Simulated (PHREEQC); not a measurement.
Part of a PHREEQC output (ion-association model, phreeqc.dat) (species under 1e-09 mol/kgw left out):

```
Initial solution 1.

-----------------------------Solution composition------------------------------

	Elements           Molality       Moles

	N(-3)             4.200e-02   4.200e-02
	P                 2.100e-02   2.100e-02

----------------------------Description of solution----------------------------

                                       pH  =   8.335      Charge balance
                                       pe  =   4.000
    Specific Conductance (µS/cm,   3°C)  = 2399
                        Density (g/cm³)  =   1.01646
                               Volume (L)  =   0.98654
                        Activity of water  =   0.999
                 Ionic strength (mol/kgw)  =   6.165e-02
                       Mass of water (kg)  =   1.000e+00
                 Total alkalinity (eq/kg)  =   2.100e-02
                       Temperature (°C)  =   2.90
                           Pressure (atm)  = 300.00
                  Electrical balance (eq)  =  -5.839e-16
 Percent error, 100*(Cat-|An|)/(Cat+|An|)  =  -0.00
                               Iterations  =   6
                                  Total H  = 1.112014e+02
                                  Total O  = 5.559022e+01

----------------------------Distribution of species----------------------------

                                               Log       Log       Log    mole V
   Species          Molality    Activity  Molality  Activity     Gamma  cm³/mol

   OH-             5.320e-07   4.283e-07    -6.274    -6.368    -0.094     -2.06
   H+              5.437e-09   4.628e-09    -8.265    -8.335    -0.070      0.00
   H2O             5.551e+01   9.989e-01     1.744    -0.000     0.000     17.76
N(-3)         4.200e-02
   NH4+            4.132e-02   3.279e-02    -1.384    -1.484    -0.100     17.67
   NH3             6.792e-04   6.889e-04    -3.168    -3.162     0.006     23.52
P             2.100e-02
   HPO4-2          2.031e-02   9.197e-03    -1.692    -2.036    -0.344      8.89
   H2PO4-          6.849e-04   5.644e-04    -3.164    -3.248    -0.084     33.77
   PO4-3           5.194e-06   7.835e-07    -5.285    -6.106    -0.821    -17.10

------------------------------Saturation indices-------------------------------

  Phase               SI** log IAP   log K(276 K, 300 atm)

  H2(g)           -24.69    -27.88   -3.19  H2
  H2O(g)           -2.02     -0.00    2.02  H2O
  NH3(g)           -5.33     -3.16    2.17  NH3
  O2(g)           -41.76    -44.61   -2.85  O2

**For a gas, SI = log10(fugacity). Fugacity = pressure * phi / 1 atm.
  For ideal gases, phi = 1.
```

What share of the N does its main species hold, and what mean charge does dissolved N carry?

NH4+ holds 98 % of the N; over all its species the charge per N is 0.98.

Precipitation was switched off in this run. Under pressure, the constants of complexes without a molar volume in the database are unreliable. Away from 25 °C the constants follow the database's enthalpies or fits; those with neither stay at their 25 °C values. Rows of some solids may be left out of the saturation table. The pe isn't typed and stays at its default of 4, so the indices of metals, sulfur and redox gases mean little. Solids whose constants lack an enthalpy keep their 25 °C log K in the table. Solids without a molar volume get a wrong pressure term in the table.
